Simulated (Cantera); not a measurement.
## Dilute partial oxidation

A perfectly stirred reactor is fed with 0.763 % C2H6, 3.91 % O2, 95.3 % N2, at 14300 Torr; it is held at 1475 K, and followed from long to short residence time.

Cantera simulation using GRI-Mech 3.0 (53 species, 325 reactions); the numbers are that mechanism's predictions, not measurements. The pressure lies above the range GRI-Mech 3.0 was tuned for (to about 10 atm). The temperature is held fixed by assumption; the heat of reaction is taken as removed at once.

```csv
τ (s),x C2H6,x O2,x CH2O,x C2H4,x O
0.33,4.92e-7,0.0124,9.67e-8,1.87e-6,7.75e-7
0.22,6.73e-7,0.0124,1.33e-7,2.53e-6,9.65e-7
0.14,9.56e-7,0.0124,1.90e-7,3.54e-6,1.24e-6
0.090,1.35e-6,0.0124,2.72e-7,4.91e-6,1.59e-6
0.059,1.87e-6,0.0125,3.85e-7,6.68e-6,2.02e-6
0.038,2.64e-6,0.0125,5.56e-7,9.18e-6,2.60e-6
0.025,3.66e-6,0.0126,7.94e-7,1.24e-5,3.32e-6
0.016,5.17e-6,0.0127,1.17e-6,1.68e-5,4.31e-6
0.010,7.44e-6,0.0128,1.77e-6,2.32e-5,5.65e-6
0.0067,1.01e-5,0.0130,2.52e-6,3.01e-5,7.07e-6
0.0044,1.39e-5,0.0132,3.67e-6,3.95e-5,8.86e-6
```
x: mole fraction; the columns are a selection and need not sum to one.
